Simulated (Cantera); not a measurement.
What does this Cantera script print?

```python
import numpy as np
import cantera as ct

gas_names = """
    Br Br2 H HBr HO2 H2 H2O H2O2 O OH O2 O3 Si SiBr SiBr2 SiBr3 SiBr4 SiH SiHBr3 SiH2 SiH2Br2 SiH3
    SiH3Br SiH4 SiO SiO2 Si2 Si3
""".split()
cond_names = """
    Br2(cr) Br2(L) H2O(s) H2O(L) Si(cr) Si(L) SiO2(Lqz) SiO2(hqz) SiO2(L)
""".split()


# ... load() reads the species with a 1 bar reference pressure and builds the phases ...
atoms = {
    'SiO2': {'Si': 1, 'O': 2},
    'HBr': {'H': 1, 'Br': 1},
    'H2': {'H': 2},
}
top_T = {}  # K; cautious upper limits of use, not melting points


# ... equilibrate(T, P, feed) seeds the gas with the atoms and calls Mixture.equilibrate('TP', solver="vcs", rtol=1e-11, max_steps=5000) ...
results = []
feed = {'SiO2': 1, 'HBr': 39, 'H2': 13}  # mol
for P in [1, 5.2, 27, 140, 720, 3700, 19000, 100000]:
    for T in [823, 923, 1023, 1123, 1223, 1323, 1423, 1523, 1623, 1723, 1823]:
        mix = equilibrate(T, P, feed)
        results.append((T, P, feed, dict(zip(mix.species_names, mix.species_moles))))

for T, P, feed, n in results:
    print(f"{T:7g} {P:10.4g}  " + (" + ".join(c for c in cond_names if n.get(c, 0) > 1e-12) or "gas only"))
```

Output:

```
    823          1  SiO2(Lqz)
    923          1  SiO2(hqz)
   1023          1  SiO2(hqz)
   1123          1  SiO2(hqz)
   1223          1  SiO2(hqz)
   1323          1  SiO2(hqz)
   1423          1  SiO2(hqz)
   1523          1  SiO2(hqz)
   1623          1  gas only
   1723          1  gas only
   1823          1  gas only
    823        5.2  SiO2(Lqz)
    923        5.2  SiO2(hqz)
   1023        5.2  SiO2(hqz)
   1123        5.2  SiO2(hqz)
   1223        5.2  SiO2(hqz)
   1323        5.2  SiO2(hqz)
   1423        5.2  SiO2(hqz)
   1523        5.2  SiO2(hqz)
   1623        5.2  gas only
   1723        5.2  gas only
   1823        5.2  gas only
    823         27  SiO2(Lqz)
    923         27  SiO2(hqz)
   1023         27  SiO2(hqz)
   1123         27  SiO2(hqz)
   1223         27  SiO2(hqz)
   1323         27  SiO2(hqz)
   1423         27  SiO2(hqz)
   1523         27  SiO2(hqz)
   1623         27  SiO2(hqz)
   1723         27  gas only
   1823         27  gas only
    823        140  SiO2(Lqz)
    923        140  SiO2(hqz)
   1023        140  SiO2(hqz)
   1123        140  SiO2(hqz)
   1223        140  SiO2(hqz)
   1323        140  SiO2(hqz)
   1423        140  SiO2(hqz)
   1523        140  SiO2(hqz)
   1623        140  SiO2(hqz)
   1723        140  SiO2(L)
   1823        140  gas only
    823        720  SiO2(Lqz)
    923        720  SiO2(hqz)
   1023        720  SiO2(hqz)
   1123        720  SiO2(hqz)
   1223        720  SiO2(hqz)
   1323        720  SiO2(hqz)
   1423        720  SiO2(hqz)
   1523        720  SiO2(hqz)
   1623        720  SiO2(hqz)
   1723        720  SiO2(L)
   1823        720  SiO2(L)
    823       3700  SiO2(Lqz)
    923       3700  SiO2(hqz)
   1023       3700  SiO2(hqz)
   1123       3700  SiO2(hqz)
   1223       3700  SiO2(hqz)
   1323       3700  SiO2(hqz)
   1423       3700  SiO2(hqz)
   1523       3700  SiO2(hqz)
   1623       3700  SiO2(hqz)
   1723       3700  SiO2(L)
   1823       3700  SiO2(L)
    823    1.9e+04  SiO2(Lqz)
    923    1.9e+04  SiO2(hqz)
   1023    1.9e+04  SiO2(hqz)
   1123    1.9e+04  SiO2(hqz)
   1223    1.9e+04  SiO2(hqz)
   1323    1.9e+04  SiO2(hqz)
   1423    1.9e+04  SiO2(hqz)
   1523    1.9e+04  SiO2(hqz)
   1623    1.9e+04  SiO2(hqz)
   1723    1.9e+04  SiO2(L)
   1823    1.9e+04  SiO2(L)
    823      1e+05  SiO2(Lqz)
    923      1e+05  SiO2(hqz)
   1023      1e+05  SiO2(hqz)
   1123      1e+05  SiO2(hqz)
   1223      1e+05  SiO2(hqz)
   1323      1e+05  SiO2(hqz)
   1423      1e+05  SiO2(hqz)
   1523      1e+05  SiO2(hqz)
   1623      1e+05  SiO2(hqz)
   1723      1e+05  SiO2(L)
   1823      1e+05  SiO2(L)
```

Cantera equilibrium calculation (NASA polynomials, part measured and part estimated; ideal gas, pure solids and liquids). The tables' values for SiBr3 are old estimates. The tables hold silica as quartz up to 1696 K and as liquid above; real silica turns to tridymite and cristobalite and melts near 1996 K.
